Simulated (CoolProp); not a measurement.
The fluid at 364.81 K and 2.03 MPa (liquid) is heated at constant pressure to 415.4 K. The same conditions are run with several fluids, on thermodynamics alone (safety and materials aside).

Model: reference Helmholtz-energy equation of state of each fluid (toluene: Lemmon 2006; octamethylcyclotetrasiloxane (D4): Thol 2015; 1,2-dichloroethane: Thol 2015; p-xylene: Zhou 2012; R1234ze(Z): Akasaka 2019), in CoolProp.

### Question
Rank toluene, octamethylcyclotetrasiloxane (D4), 1,2-dichloroethane, p-xylene, R1234ze(Z) by heat (kJ/kg), highest first.

### Answer
R1234ze(Z) (197), p-xylene (103), toluene (102), octamethylcyclotetrasiloxane (D4) (93.5), 1,2-dichloroethane (71.3)

| fluid | final phase | final density (kg/m³) |
|---|---|---|
| toluene | liquid | 749 |
| octamethylcyclotetrasiloxane (D4) | liquid | 818 |
| 1,2-dichloroethane | liquid | 1060 |
| p-xylene | liquid | 752 |
| R1234ze(Z) | gas | 92.9 |
